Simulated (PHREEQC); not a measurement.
Part of a PHREEQC output (ion-association model, wateq4f.dat) (species under 1e-09 mol/kgw left out):

```
Initial solution 1.

-----------------------------Solution composition------------------------------

	Elements           Molality       Moles

	Cl                1.312e-01   1.312e-01
	Cu(2)             6.700e-03   6.700e-03
	K                 1.300e-01   1.300e-01
	S(6)              6.700e-03   6.700e-03

----------------------------Description of solution----------------------------

                                       pH  =   3.194      Charge balance
                                       pe  =   4.000
                        Activity of water  =   0.995
                 Ionic strength (mol/kgw)  =   1.447e-01
                       Mass of water (kg)  =   1.000e+00
                 Total alkalinity (eq/kg)  =  -1.200e-03
                       Temperature (°C)  =  80.00
                  Electrical balance (eq)  =   6.663e-14
 Percent error, 100*(Cat-|An|)/(Cat+|An|)  =   0.00
                               Iterations  =   9
                                  Total H  = 1.110136e+02
                                  Total O  = 5.553302e+01

----------------------------Distribution of species----------------------------

                                               Log       Log       Log    mole V
   Species          Molality    Activity  Molality  Activity     Gamma  cm³/mol

   H+              8.072e-04   6.402e-04    -3.093    -3.194    -0.101      0.00
   H2O             5.551e+01   9.954e-01     1.744    -0.002     0.000     18.54
Cl            1.312e-01
   Cl-             1.276e-01   9.084e-02    -0.894    -1.042    -0.148     (0)
   CuCl+           3.214e-03   2.310e-03    -2.493    -2.636    -0.143     (0)
   CuCl2           1.801e-04   1.862e-04    -3.745    -3.730     0.014     (0)
   CuCl3-          1.901e-07   1.366e-07    -6.721    -6.864    -0.143     (0)
Cu(2)         6.700e-03
   CuCl+           3.214e-03   2.310e-03    -2.493    -2.636    -0.143     (0)
   Cu+2            3.009e-03   9.725e-04    -2.522    -3.012    -0.490     (0)
   CuSO4           2.970e-04   3.070e-04    -3.527    -3.513     0.014     (0)
   CuCl2           1.801e-04   1.862e-04    -3.745    -3.730     0.014     (0)
   CuCl3-          1.901e-07   1.366e-07    -6.721    -6.864    -0.143     (0)
   Cu2(OH)2+2      3.411e-08   1.006e-08    -7.467    -7.998    -0.530     (0)
   CuOH+           2.104e-08   1.512e-08    -7.677    -7.820    -0.143     (0)
K             1.300e-01
   K+              1.278e-01   9.099e-02    -0.893    -1.041    -0.148     (0)
   KSO4-           2.167e-03   1.613e-03    -2.664    -2.792    -0.128     (0)
S(6)          6.700e-03
   SO4-2           3.843e-03   1.122e-03    -2.415    -2.950    -0.535     (0)
   KSO4-           2.167e-03   1.613e-03    -2.664    -2.792    -0.128     (0)
   HSO4-           3.929e-04   2.862e-04    -3.406    -3.543    -0.138     (0)
   CuSO4           2.970e-04   3.070e-04    -3.527    -3.513     0.014     (0)

------------------------------Saturation indices-------------------------------

  Phase               SI** log IAP   log K(353 K,   1 atm)

  Antlerite        -7.51      0.78    8.29  Cu3(OH)4SO4
  Atacamite        -2.70      2.51    5.21  Cu2(OH)3Cl
  Brochantite     -11.19      4.15   15.34  Cu4(OH)6SO4
  Chalcanthite     -3.50     -5.97   -2.48  CuSO4:5H2O
  Cu(OH)2          -3.53      3.37    6.90  Cu(OH)2
  CuOCuSO4        -10.06     -2.59    7.47  CuO:CuSO4
  CuSO4            -6.90     -5.96    0.94  CuSO4
  H2(g)           -14.39    -17.74   -3.35  H2
  H2O(g)           -0.31     -0.00    0.31  H2O
  Langite          -8.12      4.15   12.27  Cu4(OH)6SO4:H2O
  Melanothallite   -7.42     -5.10    2.32  CuCl2
  O2(g)           -38.82    -41.92   -3.11  O2
  Tenorite         -2.51      3.37    5.88  CuO

**For a gas, SI = log10(fugacity). Fugacity = pressure * phi / 1 atm.
  For ideal gases, phi = 1.
```

Q: What share of the Cl does its main species hold, and what mean charge does dissolved Cl carry?

A: Cl- holds 97 % of the Cl; over all its species the charge per Cl is -0.95.

This is a speciation only: nothing precipitates in the calculation. Away from 25 °C the constants follow the database's enthalpies or fits; those with neither stay at their 25 °C values. Rows of some solids may be left out of the saturation table. The pe isn't typed and stays at its default of 4, so the indices of metals, sulfur and redox gases mean little. Solids whose constants lack an enthalpy keep their 25 °C log K in the table.
